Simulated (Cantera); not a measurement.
An adiabatic, constant-volume homogeneous reactor starts with C2H4 : O2 : N2 = 1 : 5.66 : 43.6 (molar parts), equivalence ratio 0.53, at 1650 K and 7.90 bar. Integrator tolerance rtol = 1e-08.

Computed with Cantera and GRI-Mech 3.0 (53 species, 325 reactions). GRI-Mech 3.0 was tuned for natural gas; its chemistry of ethylene as a main component is partial and can be far from experiment.

Task: What does this change do: initial temperature 1650 to 1575 K?

Result: 
```
quantity                                                              before                                      after
---------------------------------  -----------------------------------------  -----------------------------------------
time of steepest temperature rise                                    5.51 µs                                    7.65 µs
temperature at 1.00 s                                                 2473 K                                     2415 K
equilibrium temperature                                               2473 K                                     2415 K
x(C2H4) at 1.00 s                      <1e-12 (gas-phase equilibrium <1e-12)      <1e-12 (gas-phase equilibrium <1e-12)
x(O2) at 1.00 s                        0.0472 (gas-phase equilibrium 0.0472)      0.0477 (gas-phase equilibrium 0.0477)
x(H2O) at 1.00 s                       0.0379 (gas-phase equilibrium 0.0379)      0.0382 (gas-phase equilibrium 0.0382)
x(CH2) at 1.00 s                       <1e-12 (gas-phase equilibrium <1e-12)      <1e-12 (gas-phase equilibrium <1e-12)
x(HCO) at 1.00 s                   3.04e-10 (gas-phase equilibrium 3.04e-10)  1.59e-10 (gas-phase equilibrium 1.59e-10)
x(NO) at 1.00 s                        0.0109 (gas-phase equilibrium 0.0109)    0.00984 (gas-phase equilibrium 0.00984)
x(C2H) at 1.00 s                       <1e-12 (gas-phase equilibrium <1e-12)      <1e-12 (gas-phase equilibrium <1e-12)
```

Task: What does this change do: constant pressure in place of constant volume?

Result: 
| quantity | before | after |
|---|---|---|
| time of steepest temperature rise | 5.51 µs | 5.64 µs |
| temperature at 1.00 s | 2473 K | 2314 K |
| equilibrium temperature | 2473 K | 2314 K |
| x(C2H4) at 1.00 s | <1e-12 (gas-phase equilibrium <1e-12) | <1e-12 (gas-phase equilibrium <1e-12) |
| x(O2) at 1.00 s | 0.0472 (gas-phase equilibrium 0.0472) | 0.0485 (gas-phase equilibrium 0.0485) |
| x(H2O) at 1.00 s | 0.0379 (gas-phase equilibrium 0.0379) | 0.0386 (gas-phase equilibrium 0.0386) |
| x(CH2) at 1.00 s | <1e-12 (gas-phase equilibrium <1e-12) | <1e-12 (gas-phase equilibrium <1e-12) |
| x(HCO) at 1.00 s | 3.04e-10 (gas-phase equilibrium 3.04e-10) | 5.37e-11 (gas-phase equilibrium 5.37e-11) |
| x(NO) at 1.00 s | 0.0109 (gas-phase equilibrium 0.0109) | 0.00816 (gas-phase equilibrium 0.00816) |
| x(C2H) at 1.00 s | <1e-12 (gas-phase equilibrium <1e-12) | <1e-12 (gas-phase equilibrium <1e-12) |
